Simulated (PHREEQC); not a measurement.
A solution holds 26 mmol/kgw HF, 8.7 mmol/kgw (NH4)2SiF6, 1.7 mmol/kgw H3BO3 and 58 mmol/kgw H2SO4, at 66 °C. Closed to the air; pH follows from the charge balance.

Model: ion-association model, phreeqc.dat, run in PHREEQC.

Q: Give the saturation index SI = log(IAP/K) of Quartz (SiO2), Chalcedony (SiO2), SiO2(a) (SiO2), before anything precipitates. Which could form?

A: Quartz +0.36; Chalcedony +0.04; SiO2(a) -0.67. Supersaturated: Quartz, Chalcedony. (pH 1.27.)

Away from 25 °C the constants follow the database's enthalpies or fits; those with neither stay at their 25 °C values. SiF6-2 is the database's only silicon fluoride. Real BF4- forms and hydrolyses slowly; the run takes it at equilibrium.
